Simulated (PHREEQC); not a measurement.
PHREEQC input (ion-association model, phreeqc.dat):

```
SOLUTION 1
  temp 25
  units mol/kgw
  pH 7 charge
  F 0.1016
  Si 0.0031
  N(-3) 0.0062
  S(6) 0.0003
END
```

Output:

```
Initial solution 1.

-----------------------------Solution composition------------------------------

	Elements           Molality       Moles

	F                 1.016e-01   1.016e-01
	N(-3)             6.200e-03   6.200e-03
	S(6)              3.000e-04   3.000e-04
	Si                3.100e-03   3.100e-03

----------------------------Description of solution----------------------------

                                       pH  =   2.086      Charge balance
                                       pe  =   4.000
    Specific Conductance (µS/cm,  25°C)  = 3717
                        Density (g/cm³)  =   0.99809
                               Volume (L)  =   1.00416
                        Activity of water  =   0.998
                 Ionic strength (mol/kgw)  =   1.867e-02
                       Mass of water (kg)  =   1.000e+00
                 Total alkalinity (eq/kg)  =  -9.600e-02
                       Temperature (°C)  =  25.00
                  Electrical balance (eq)  =  -2.336e-14
 Percent error, 100*(Cat-|An|)/(Cat+|An|)  =  -0.00
                               Iterations  =  12
                                  Total H  = 1.111208e+02
                                  Total O  = 5.550742e+01

----------------------------Distribution of species----------------------------

                                               Log       Log       Log    mole V
   Species          Molality    Activity  Molality  Activity     Gamma  cm³/mol

   H+              9.186e-03   8.194e-03    -2.037    -2.086    -0.050      0.00
   OH-             1.417e-12   1.233e-12   -11.849   -11.909    -0.060     -3.99
   H2O             5.551e+01   9.983e-01     1.744    -0.001     0.000     18.07
F             1.016e-01
   HF              7.242e-02   7.273e-02    -1.140    -1.138     0.002     12.50
   F-              6.799e-03   5.918e-03    -2.168    -2.228    -0.060     -1.22
   SiF6-2          3.100e-03   1.835e-03    -2.509    -2.736    -0.228     42.97
   HF2-            1.890e-03   1.652e-03    -2.724    -2.782    -0.058     22.16
H(0)          9.467e-16
   H2              4.733e-16   4.754e-16   -15.325   -15.323     0.002     28.61
N(-3)         6.200e-03
   NH4+            6.191e-03   5.359e-03    -2.208    -2.271    -0.063     18.05
   NH4SO4-         8.834e-06   7.722e-06    -5.054    -5.112    -0.058     37.76
   NH3             3.711e-10   3.727e-10    -9.430    -9.429     0.002     24.42
O(0)          0.000e+00
   O2              0.000e+00   0.000e+00   -61.737   -61.736     0.002     30.40
S(6)          3.000e-04
   SO4-2           1.892e-04   1.118e-04    -3.723    -3.951    -0.228     14.91
   HSO4-           1.019e-04   8.910e-05    -3.992    -4.050    -0.058     40.37
   NH4SO4-         8.834e-06   7.722e-06    -5.054    -5.112    -0.058     37.76
Si            3.100e-03
   SiF6-2          3.100e-03   1.835e-03    -2.509    -2.736    -0.228     42.97
   H4SiO4          6.189e-12   6.215e-12   -11.208   -11.207     0.002     52.08
   H3SiO4-         1.281e-19   1.118e-19   -18.892   -18.951    -0.059     28.07
   H2SiO4-2        1.556e-30   9.284e-31   -29.808   -30.032    -0.224     (0)

------------------------------Saturation indices-------------------------------

  Phase               SI** log IAP   log K(298 K,   1 atm)

  Chalcedony       -7.65    -11.21   -3.55  SiO2
  H2(g)           -12.22    -15.32   -3.10  H2
  H2O(g)           -1.50     -0.00    1.50  H2O
  NH3(g)          -11.22     -9.43    1.80  NH3
  O2(g)           -58.84    -61.74   -2.89  O2
  Quartz           -7.22    -11.21   -3.98  SiO2
  SiO2(a)          -8.49    -11.21   -2.71  SiO2

**For a gas, SI = log10(fugacity). Fugacity = pressure * phi / 1 atm.
  For ideal gases, phi = 1.
```

Precipitation was switched off in this run. Species that the database lacks are ignored. SiF6-2 is the database's only silicon fluoride. Rows of some solids may be left out of the saturation table. The pe isn't typed and stays at its default of 4, so the indices of metals, sulfur and redox gases mean little. The printed conductance leaves out ions that have no diffusion coefficient in the database.
